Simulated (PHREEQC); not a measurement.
PHREEQC input (ion-association model, phreeqc.dat):

```
SOLUTION 1
  temp 25
  units mmol/kgw
  pH 7 charge
END
USE solution 1
INCREMENTAL_REACTIONS true
KINETICS 1
  Pyrite
    -m0 0.036
    -parms 0.6 0.67 0.5 -0.11
  -steps 6.25e+06 6.25e+06 6.25e+06 6.25e+06 6.25e+06 6.25e+06 6.25e+06 6.25e+06 6.25e+06 6.25e+06 6.25e+06 6.25e+06 6.25e+06 6.25e+06 6.25e+06 6.25e+06
  -cvode true
EQUILIBRIUM_PHASES 1
  Hematite 0 0
  O2(g) -0.68 10
SELECTED_OUTPUT 1
  -reset false
  -pH true
  -pe true
  -ionic_strength true
  -water true
  -kinetic_reactants Pyrite
  -totals Fe S Fe(2) Fe(3) S(-2) S(6)
  -molalities H+ Fe+2 SO4-2 OH- O2 HSO4- S-2 HS- H2S FeOH+
    Fe(OH)3- FeSO4 FeHSO4+ Fe(HS)2 Fe(HS)3- Fe+3 FeOH+2 Fe(OH)2+ Fe(OH)3 Fe(OH)4-
    Fe(OH)2 Fe2(OH)2+4 Fe3(OH)4+5 FeSO4+ FeHSO4+2 Fe(SO4)2-
  -equilibrium_phases Hematite
  -saturation_indices Pyrite
PRINT
  -reset false
END
```

Selected output (columns that matter, 16 of 16 rows; time (s) added in front):

```
time (s)	pH	mu	Fe	S	m_H+	m_SO4-2	m_OH-	m_HSO4-	m_Fe+3	m_FeOH+2	Hematite	si_Pyrite	k_Pyrite	dk_Pyrite
6.25e+06	3.0737	0.0012998	1.0522e-10	0.00045379	0.0008768	0.000423	1.2491e-11	3.0793e-05	8.4026e-12	5.3458e-11	0.00011345	-231.79	0.035773	-0.0002269
1.25e+07	2.8178	0.002351	5.214e-10	0.000847	0.001599	0.000752	7.0215e-12	9.5e-05	5.462e-11	1.8284e-10	0.00021175	-230.31	0.035577	-0.0001966
1.875e+07	2.6709	0.0033004	1.5169e-09	0.0012198	0.0022601	0.0010403	5.0539e-12	0.00017947	1.617e-10	3.7263e-10	0.00030494	-229.47	0.03539	-0.00018639
2.5e+07	2.5682	0.004182	3.3643e-09	0.0015797	0.0028808	0.0013012	4.0187e-12	0.00027851	3.4732e-10	6.1508e-10	0.0003949	-228.89	0.03521	-0.00017993
3.125e+07	2.4894	0.0050125	6.3249e-09	0.00193	0.0034713	0.0015413	3.3726e-12	0.00038873	6.2615e-10	9.0504e-10	0.00048248	-228.45	0.035035	-0.00017515
3.75e+07	2.4256	0.0058025	1.0646e-08	0.0022728	0.0040376	0.0017649	2.9276e-12	0.00050788	1.0109e-09	1.2387e-09	0.00056816	-228.09	0.034864	-0.00017137
4.375e+07	2.3721	0.0065588	1.6563e-08	0.0026092	0.004584	0.0019748	2.6005e-12	0.00063437	1.5128e-09	1.6132e-09	0.00065226	-227.8	0.034695	-0.00016821
5e+07	2.326	0.0072866	2.4294e-08	0.0029402	0.0051134	0.0021732	2.349e-12	0.000767	2.1419e-09	2.0261e-09	0.00073501	-227.54	0.03453	-0.0001655
5.625e+07	2.2857	0.0079897	3.4051e-08	0.0032665	0.005628	0.0023616	2.1489e-12	0.00090485	2.9075e-09	2.4753e-09	0.00081656	-227.32	0.034367	-0.00016311
6.25e+07	2.2498	0.0086709	4.603e-08	0.0035885	0.0061296	0.0025412	1.9856e-12	0.0010472	3.8181e-09	2.9593e-09	0.00089703	-227.13	0.034206	-0.00016097
6.875e+07	2.2175	0.0093328	6.042e-08	0.0039066	0.0066196	0.0027131	1.8493e-12	0.0011934	4.8816e-09	3.4765e-09	0.00097654	-226.95	0.034047	-0.00015903
7.5e+07	2.1881	0.0099772	7.74e-08	0.0042211	0.007099	0.0028781	1.7338e-12	0.001343	6.1052e-09	4.0257e-09	0.0010552	-226.79	0.03389	-0.00015725
8.125e+07	2.1612	0.010606	9.7141e-08	0.0045324	0.0075689	0.0030367	1.6344e-12	0.0014956	7.4959e-09	4.6055e-09	0.001133	-226.65	0.033734	-0.00015561
8.75e+07	2.1364	0.01122	1.198e-07	0.0048406	0.00803	0.0031896	1.5479e-12	0.0016508	9.06e-09	5.2151e-09	0.00121	-226.52	0.03358	-0.00015407
9.375e+07	2.1134	0.01182	1.4555e-07	0.0051459	0.0084829	0.0033374	1.4718e-12	0.0018084	1.0804e-08	5.8535e-09	0.0012863	-226.39	0.033427	-0.00015263
1e+08	2.092	0.012409	1.7452e-07	0.0054485	0.0089284	0.0034803	1.4043e-12	0.0019681	1.2733e-08	6.5198e-09	0.0013619	-226.28	0.033276	-0.00015127
```
